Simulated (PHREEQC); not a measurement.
PHREEQC input (ion-association model, wateq4f.dat):

```
SOLUTION 1
  temp 45
  units mmol/kgw
  pH 7 charge
  N(5) 1.4
  Na 1.4
END
```

Output (species under 1e-10 mol/kgw left out):

```
Initial solution 1.

-----------------------------Solution composition------------------------------

	Elements           Molality       Moles

	N(5)              1.400e-03   1.400e-03
	Na                1.400e-03   1.400e-03

----------------------------Description of solution----------------------------

                                       pH  =   6.702      Charge balance
                                       pe  =   4.000
                        Activity of water  =   1.000
                 Ionic strength (mol/kgw)  =   1.400e-03
                       Mass of water (kg)  =   1.000e+00
                 Total alkalinity (eq/kg)  =  -4.567e-16
                       Temperature (°C)  =  45.00
                  Electrical balance (eq)  =   2.501e-15
 Percent error, 100*(Cat-|An|)/(Cat+|An|)  =   0.00
                               Iterations  =   3
                                  Total H  = 1.110124e+02
                                  Total O  = 5.551042e+01

----------------------------Distribution of species----------------------------

                                               Log       Log       Log    mole V
   Species          Molality    Activity  Molality  Activity     Gamma  cm³/mol

   H+              2.068e-07   1.985e-07    -6.684    -6.702    -0.018      0.00
   OH-             2.068e-07   1.979e-07    -6.684    -6.703    -0.019     (0)
   H2O             5.551e+01   1.000e+00     1.744    -0.000     0.000     18.19
N(5)          1.400e-03
   NO3-            1.400e-03   1.340e-03    -2.854    -2.873    -0.019     (0)
Na            1.400e-03
   Na+             1.400e-03   1.341e-03    -2.854    -2.873    -0.019     (0)

------------------------------Saturation indices-------------------------------

  Phase               SI** log IAP   log K(318 K,   1 atm)

  H2(g)           -21.40    -24.64   -3.23  H2
  H2O(g)           -1.03     -0.00    1.03  H2O
  O2(g)           -34.05    -37.06   -3.01  O2

**For a gas, SI = log10(fugacity). Fugacity = pressure * phi / 1 atm.
  For ideal gases, phi = 1.
```

Precipitation was switched off in this run. At this temperature some constants are extrapolated from 25 °C, and those without enthalpy data are left unchanged. Rows of some solids may be left out of the saturation table. The pe isn't typed and stays at its default of 4, so the indices of metals, sulfur and redox gases mean little. Solids whose constants lack an enthalpy keep their 25 °C log K in the table.
